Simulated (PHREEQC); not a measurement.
# Metal-bearing waste water: an equilibrium model

Consider water at 26 °C with 0.0091 mol/kgw Pb(NO3)2, 0.26 mol/kgw CaCl2, 8.5e-05 mol/kgw HCl and 0.05 mol/kgw NaCl. Closed to the air; pH follows from the charge balance.

All values are PHREEQC results (ion-association model, wateq4f.dat), not measurements.

pH: 4.20
ionic strength: 0.838 mol/kgw
activity of water: 0.985
total alkalinity: -0.0850 meq/kg

```csv
species,molality,activity,log γ
Cl-,0.558,0.340,-0.215
Ca+2,0.260,0.0640,-0.609
Na+,0.0500,0.0355,-0.149
NO3-,0.0181,0.0103,-0.246
PbCl+,0.00535,0.00410,-0.116
PbCl2,0.00179,0.00217,0.084
Pb+2,0.000858,0.000296,-0.463
PbCl3-,0.000768,0.000588,-0.116
PbCl4-2,0.000280,9.64e-5,-0.463
H+,8.51e-5,6.37e-5,-0.126
PbNO3+,5.88e-5,4.50e-5,-0.116
PbOH+,1.16e-7,8.92e-8,-0.116
Pb2OH+3,6.49e-9,5.90e-10,-1.041
```

Precipitation was switched off in this run. The solution is supersaturated, for example in Cotunnite, so a real one may precipitate; this is no full list. The ionic strength is past about 0.7 mol/kgw, beyond the range of this activity model, so the values are rough. Species that the database lacks are ignored.
